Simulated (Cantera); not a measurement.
What does this Cantera script print?

```python
import numpy as np
import cantera as ct

gas_names = """
    CL O3 BOCL B2O3 O2 BCL3 B2O2 O
""".split()
cond_names = """
    B(b) B(L)
""".split()


# ... load() reads the species with a 1 bar reference pressure and builds the phases ...
species = {s.name: s for s in load("nasa_gas.yaml", gas_names) + load("nasa_condensed.yaml", cond_names)}
# Each term lists the table entries of one substance; the one whose range holds T is used.
reactions = {
    '3 Cl(g) + 3 B + O3(g) = 3 BOCl(g)':
        [(-3, ['CL']), (-3, ['B(b)', 'B(L)']), (-1, ['O3']), (3, ['BOCL'])],
    '2 B2O3(g) + 4 Cl(g) = 4 BOCl(g) + O2(g)':
        [(-2, ['B2O3']), (-4, ['CL']), (4, ['BOCL']), (1, ['O2'])],
    '3 BOCl(g) = B2O3(g) + BCl3(g)':
        [(-3, ['BOCL']), (1, ['B2O3']), (1, ['BCL3'])],
    'B2O2(g) = 2 B + 2 O(g)':
        [(-1, ['B2O2']), (2, ['B(b)', 'B(L)']), (2, ['O'])],
}


def pick(names, T):
    return next(species[n] for n in names if species[n].thermo.min_temp <= T <= species[n].thermo.max_temp)


results = []
for label, terms in reactions.items():
    print(label)
    print("     T/K   dH/kJ  dS/(J/K)   dG/kJ   log10 K")
    for T in [300, 2150, 2225, 2300, 2375, 2450]:
        used = [(nu, pick(names, T)) for nu, names in terms]
        dH = sum(nu * s.thermo.h(T) for nu, s in used) / 1e6
        dS = sum(nu * s.thermo.s(T) for nu, s in used) / 1e3
        dG = dH - T * dS / 1e3
        logK = -dG * 1e6 / (ct.gas_constant * T * np.log(10))
        results.append((label, T, dH, dS, dG, logK, [s.name for _, s in used]))
        print(f"{T:8g} {dH:8.1f} {dS:8.1f} {dG:8.1f} {logK:8.2f}")
```

Result:

```
3 Cl(g) + 3 B + O3(g) = 3 BOCl(g)
     T/K   dH/kJ  dS/(J/K)   dG/kJ   log10 K
     300  -1454.6    -39.8  -1442.7   251.18
    2150  -1502.7    -83.1  -1324.1    32.17
    2225  -1505.9    -84.6  -1317.8    30.94
    2300  -1509.3    -86.1  -1311.4    29.78
    2375  -1663.6   -151.7  -1303.3    28.66
    2450  -1667.6   -153.4  -1291.8    27.54
2 B2O3(g) + 4 Cl(g) = 4 BOCl(g) + O2(g)
     T/K   dH/kJ  dS/(J/K)   dG/kJ   log10 K
     300    -78.5    -73.5    -56.4     9.82
    2150   -104.6   -102.0    114.7    -2.79
    2225   -105.4   -102.4    122.3    -2.87
    2300   -106.3   -102.8    130.0    -2.95
    2375   -107.2   -103.1    137.7    -3.03
    2450   -108.0   -103.5    145.5    -3.10
3 BOCl(g) = B2O3(g) + BCl3(g)
     T/K   dH/kJ  dS/(J/K)   dG/kJ   log10 K
     300   -290.0   -138.4   -248.5    43.27
    2150   -286.2   -136.8      7.9    -0.19
    2225   -285.9   -136.6     18.1    -0.43
    2300   -285.6   -136.5     28.4    -0.64
    2375   -285.3   -136.4     38.6    -0.85
    2450   -285.0   -136.3     48.8    -1.04
B2O2(g) = 2 B + 2 O(g)
     T/K   dH/kJ  dS/(J/K)   dG/kJ   log10 K
     300    954.4     91.2    927.0  -161.41
    2150    980.9    117.9    727.3   -17.67
    2225    982.1    118.5    718.5   -16.87
    2300    983.4    119.1    709.6   -16.11
    2375   1085.2    162.4    699.5   -15.38
    2450   1086.7    163.0    687.3   -14.65
```

Cantera with NASA thermochemical tables; ideal gases at 1 bar, condensed phases pure. The tables' values for BOCl are old estimates. Condensed species are held in their standard states even where they would react or evaporate.
